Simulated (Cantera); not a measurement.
A perfectly stirred reactor is fed with 27.0 % CH₄, 45.9 % CO₂, 27.0 % H₂, 0.130 % N₂, at 6.20 bar; it is held at 1425 K, and followed from long to short residence time.

Cantera simulation using GRI-Mech 3.0 (53 species, 325 reactions); the numbers are that mechanism's predictions, not measurements.

x: mole fraction; the columns are a selection and need not sum to one.

```csv
τ (s),x CH₄,x CO₂,x H₂,x C₂H₄,x O
28,0.131,0.142,0.199,0.0102,<1e-12
6.7,0.146,0.178,0.171,0.0147,<1e-12
1.6,…,…,0.168,0.0141,<1e-12
0.38,0.229,0.346,0.205,0.00772,<1e-12
0.091,0.258,0.423,0.247,0.00277,<1e-12
0.022,0.267,0.450,0.264,…,<1e-12
0.0051,0.269,0.457,0.269,0.000185,<1e-12
```

Problem. Some entries are withheld; supply them.

Solution. 
- 1.6, x CH₄: 0.177
- 1.6, x CO₂: 0.239
- 0.022, x C₂H₄: 0.000852
